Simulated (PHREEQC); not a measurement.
0.18 g of hydrous ferric oxide (600 m²/g; 0.2 weak and 0.005 strong sites per Fe, Dzombak-Morel constants, diffuse double layer) in 1 kg of water with 0.3 mol/kgw of an inert sodium salt and 0.00061 mmol/kgw CuCl2 and 0.022 mmol/kgw CdCl2, at 25 °C; the pH is set by adding NaOH or the inert anion's acid. Oxygen is held at 0.21 atm. The system is closed to CO2. No solid was allowed to form.

Base run: PHREEQC, ion-association model, wateq4f.dat. Each further column changes one thing. The table gives Cu sorbed (%).

| pH | base | no electrostatic term (-no_edl) | background salt from 0.3 to 0.03 mol/kgw | oxide from 0.18 to 0.9 g/kgw | 6.4e-05 mol/kgw Ag2SO4 added |
|---|---|---|---|---|---|
| 3 | 0.0 | 0.0 | 0.0 | 0.1 | 0.0 |
| 3.5 | 0.1 | 0.1 | 0.2 | 0.7 | 0.1 |
| 4 | 1.3 | 1.4 | 1.9 | 6.2 | 1.3 |
| 4.5 | 10.7 | 12.3 | 13.2 | 37.6 | 11.0 |
| 5 | 49.9 | 57.5 | 53.0 | 83.5 | 50.5 |
| 5.5 | 88.2 | 92.5 | 88.8 | 97.5 | 87.3 |
| 6 | 97.8 | 98.8 | 97.9 | 99.6 | 97.0 |
| 6.5 | 99.4 | 99.7 | 99.5 | 99.9 | 99.2 |
| 7 | 99.8 | 99.9 | 99.8 | 100.0 | 99.7 |
| 7.5 | 99.8 | 99.9 | 99.8 | 100.0 | 99.8 |
| 8 | 99.8 | 99.8 | 99.7 | 100.0 | 99.8 |
| 8.5 | 99.7 | 99.5 | 99.7 | 100.0 | 99.6 |
| 9 | 99.6 | 97.5 | 99.7 | 100.0 | 99.4 |

The database's constant for dissolved Cu(OH)2 is higher than later reviews accept. The oxide is taken as insoluble; below pH 4 it would dissolve. In at least one series the solution becomes supersaturated in solids that the run did not let form, among them Cerargyrite.
